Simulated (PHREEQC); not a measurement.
Na2SO4 is added in steps, without added water, to 1 kg of water holding 0.038 mol NaOH, 2.5e-05 mol CO2 and 0.055 mol K3PO4, at 30 °C. Oxygen is held at 0.21 atm. CO2 from the air is kept out. Only these solids could form: Mirabilite, Nahcolite, Natron.

Base run: PHREEQC, ion-association model, wateq4f.dat. Each further column changes one thing. The table gives NaSO4- (mol/kgw).

```tsv
Na2SO4 added (mol)	base	K3PO4 replaced by KBr at the same molality	0.0033 mol/kgw NaAsO2 added	0.004 mol/kgw Na2SeO4 added	no solid may form
0	0	0	0	0	0
0.02125	0.00144	0.00220	0.00149	0.00156	0.00144
0.0425	0.00409	0.00578	0.00418	0.00430	0.00409
0.06375	0.00772	0.0103	0.00785	0.00801	0.00772
0.085	0.0122	0.0157	0.0123	0.0125	0.0122
0.1062	0.0174	0.0217	0.0175	0.0177	0.0174
0.1275	0.0232	0.0283	0.0233	0.0236	0.0232
0.1487	0.0295	0.0353	0.0297	0.0300	0.0295
0.17	0.0364	0.0429	0.0366	0.0369	0.0364
```

The ionic strength passes 0.7 mol/kgw, the rough limit of the ion-association models, in part of: base; 0.0033 mol/kgw NaAsO2 added; 0.004 mol/kgw Na2SeO4 added; no solid may form. H3PO4, which wateq4f.dat lacks, is added to it with the constant of phreeqc.dat.  Solids allowed in the column '0.0033 mol/kgw NaAsO2 added': Arsenolite, Mirabilite, Nahcolite, Natron.
